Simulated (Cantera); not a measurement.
Premixed flame

A freely propagating, adiabatic, planar premixed flame of C2H6 : O2 : N2 = 1 : 3.5 : 13.2 (molar parts), unburnt at 575 K and 5.00 bar; unity-Lewis-number transport, grid criteria slope 0.08 and curve 0.16, no radiation.

Detailed kinetics in Cantera: GRI-Mech 3.0 (53 species, 325 reactions). Unity Lewis numbers drop preferential diffusion, which matters most where H2 and H carry the flame. Burning velocities carry a grid error of a few per cent, more on coarse grids.

| z (mm) | T (K) | u (m/s) | x C2H6 | x O2 | x H2 | x NO | x HO2 | x O |
|---|---|---|---|---|---|---|---|---|
| -0.263 | 576 | 0.707 | 0.0564 | 0.198 | 1.60e-5 | <1e-8 | 6.09e-7 | <1e-8 |
| -0.175 | 580 | 0.712 | 0.0562 | 0.197 | 8.47e-5 | 2.18e-8 | 3.25e-6 | <1e-8 |
| -0.131 | 595 | 0.730 | 0.0556 | 0.196 | 0.000308 | 8.70e-8 | 1.22e-5 | <1e-8 |
| -0.0876 | 673 | 0.830 | 0.0518 | 0.187 | 0.00155 | 5.99e-7 | 6.84e-5 | <1e-8 |
| -0.0438 | 1069 | 1.34 | 0.0323 | 0.143 | 0.00806 | 7.25e-6 | 0.000394 | 3.92e-7 |
| -0.0219 | 1477 | 1.90 | 0.0126 | 0.0966 | 0.0147 | 1.97e-5 | 0.000374 | 2.89e-5 |
| 0 | 1900 | 2.49 | 0.000512 | 0.0485 | 0.0168 | 3.59e-5 | 0.000115 | 0.000937 |
| 0.0219 | 2078 | 2.72 | 4.81e-7 | 0.0275 | 0.0118 | 5.34e-5 | 2.55e-5 | 0.00314 |
| 0.0438 | 2152 | 2.80 | <1e-8 | 0.0217 | 0.0104 | 6.49e-5 | 1.61e-5 | 0.00324 |
| 0.0876 | 2239 | 2.90 | <1e-8 | 0.0172 | 0.00906 | 7.90e-5 | 9.94e-6 | 0.00236 |
| 0.175 | 2321 | 2.99 | <1e-8 | 0.0134 | 0.00702 | 9.89e-5 | 5.61e-6 | 0.00140 |
| 0.350 | 2385 | 3.05 | <1e-8 | 0.0104 | 0.00527 | 0.000129 | 3.28e-6 | 0.000807 |
| 0.701 | 2422 | 3.09 | <1e-8 | 0.00844 | 0.00425 | 0.000175 | 2.30e-6 | 0.000540 |
x: mole fraction of selected species; z is measured from the peak of heat release.

```yaml
laminar_burning_velocity: 70.5 cm/s
thermal_thickness: 0.0876 mm
peak x(H2): 0.0175
peak x(HO2): 0.000437
peak x(O): 0.00336
grid_points: 150
```
